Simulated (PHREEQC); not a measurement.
PHREEQC input (ion-association model, phreeqc.dat):

```
SOLUTION 1
  temp 25
  units mol/kgw
  pH 7 charge
  F 0.26
  C(4) 0.24
  Na 0.48
END
```

Output (species under 1e-10 mol/kgw left out):

```
Initial solution 1.

-----------------------------Solution composition------------------------------

	Elements           Molality       Moles

	C(4)              2.400e-01   2.400e-01
	F                 2.600e-01   2.600e-01
	Na                4.800e-01   4.800e-01

----------------------------Description of solution----------------------------

                                       pH  =   7.131      Charge balance
                                       pe  =   4.000
    Specific Conductance (µS/cm,  25°C)  = 31355
                        Density (g/cm³)  =   1.02148
                               Volume (L)  =   1.00859
                        Activity of water  =   0.984
                 Ionic strength (mol/kgw)  =   4.333e-01
                       Mass of water (kg)  =   1.000e+00
                 Total alkalinity (eq/kg)  =   2.200e-01
                       Total CO2 (mol/kg)  =   2.400e-01
                       Temperature (°C)  =  25.00
                  Electrical balance (eq)  =  -1.253e-15
 Percent error, 100*(Cat-|An|)/(Cat+|An|)  =  -0.00
                               Iterations  =   6
                                  Total H  = 1.112304e+02
                                  Total O  = 5.620519e+01

----------------------------Distribution of species----------------------------

                                               Log       Log       Log    mole V
   Species          Molality    Activity  Molality  Activity     Gamma  cm³/mol

   OH-             2.090e-07   1.346e-07    -6.680    -6.871    -0.191     -3.04
   H+              9.619e-08   7.399e-08    -7.017    -7.131    -0.114      0.00
   H2O             5.551e+01   9.841e-01     1.744    -0.007     0.000     18.07
C(4)          2.400e-01
   HCO3-           1.961e-01   1.373e-01    -0.707    -0.862    -0.155     26.27
   NaHCO3          2.178e-02   2.406e-02    -1.662    -1.619     0.043      1.80
   CO2             2.101e-02   2.321e-02    -1.678    -1.634     0.043     34.43
   NaCO3-          6.909e-04   5.050e-04    -3.161    -3.297    -0.136      1.60
   CO3-2           3.624e-04   8.703e-05    -3.441    -4.060    -0.620     -2.70
   (CO2)2          8.950e-06   9.889e-06    -5.048    -5.005     0.043     68.87
F             2.600e-01
   F-              2.354e-01   1.516e-01    -0.628    -0.819    -0.191     -0.73
   NaF             2.460e-02   2.718e-02    -1.609    -1.566     0.043      7.26
   HF              1.522e-05   1.682e-05    -4.817    -4.774     0.043     12.50
   HF2-            1.338e-05   9.783e-06    -4.873    -5.010    -0.136     22.65
Na            4.800e-01
   Na+             4.329e-01   3.116e-01    -0.364    -0.506    -0.143     -0.69
   NaF             2.460e-02   2.718e-02    -1.609    -1.566     0.043      7.26
   NaHCO3          2.178e-02   2.406e-02    -1.662    -1.619     0.043      1.80
   NaCO3-          6.909e-04   5.050e-04    -3.161    -3.297    -0.136      1.60

------------------------------Saturation indices-------------------------------

  Phase               SI** log IAP   log K(298 K,   1 atm)

  CO2(g)           -0.17     -1.63   -1.47  CO2
  H2(g)           -22.31    -25.41   -3.10  H2
  H2O(g)           -1.51     -0.01    1.50  H2O
  O2(g)           -38.68    -41.57   -2.89  O2

**For a gas, SI = log10(fugacity). Fugacity = pressure * phi / 1 atm.
  For ideal gases, phi = 1.
```

This is a speciation only: nothing precipitates in the calculation. Complexes and solids missing from the database can't appear. Rows of some solids may be left out of the saturation table. The pe isn't typed and stays at its default of 4, so the indices of metals, sulfur and redox gases mean little.
